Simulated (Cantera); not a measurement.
A closed system holds: 1 mol Ti(NMe₂)₄, 0.067 mol C₃H₈, 29 mol N₂, held at 1073 K and 0.0900 Torr.

Method: chemical equilibrium by Gibbs-energy minimisation in Cantera with the NASA 1993 tables (ideal gas, pure condensed phases). Candidate condensed phases: C, C₆H₆, C₇H₈, C₈H₁₈, Ti, TiC, TiN; 93 gas species. The feed counts by its element totals alone. TiN: taken at fixed stoichiometry. Kinetics and transport are ignored.

Base state: N₂ 0.713, H₂ 0.287 (mole fractions); condensed: C(graphite) + TiN(s).

What changes in the equilibrium state with this change: 0.27 mol H₂O added?


| species | before | after |
|---|---|---|
| N₂ | 0.713 | 0.704 |
| H₂ | 0.287 | 0.290 |
| CO | 0 | 0.00623 |
| C(graphite), mol | 8.20 | 7.93 |
| TiN(s), mol | 1.00 | 1.00 |
Further candidate phases: H₂O, TiO, TiO₂, Ti₂O₃, Ti₃O₅, Ti₄O₇.

What changes in the equilibrium state with this change: pressure from 0.0900 Torr to 248 Torr?


```
species            before    after
----------------  -------  -------
N₂                  0.713    0.714
H₂                  0.287    0.285
CH₄               4.54e-7  0.00123
NH₃               5.76e-9  1.57e-5
C(graphite), mol     8.20     8.15
TiN(s), mol          1.00     1.00
```

What changes in the equilibrium state with this change: temperature from 1073 K to 2123 K?


```
species            before     after
----------------  -------  --------
N₂                  0.713     0.661
H₂                  0.287     0.188
H                 6.85e-7     0.142
Ti                  <1e-9   5.97e-5
CN                  <1e-9  0.000190
C₂H₂ (acetylene)  2.06e-9  0.000311
HNC               1.69e-8  0.000574
HCN               6.97e-6   0.00819
C(graphite), mol     8.20      6.76
TiN(s), mol          1.00         0
TiC(s), mol             0     0.997
```
TiC: taken at fixed stoichiometry.
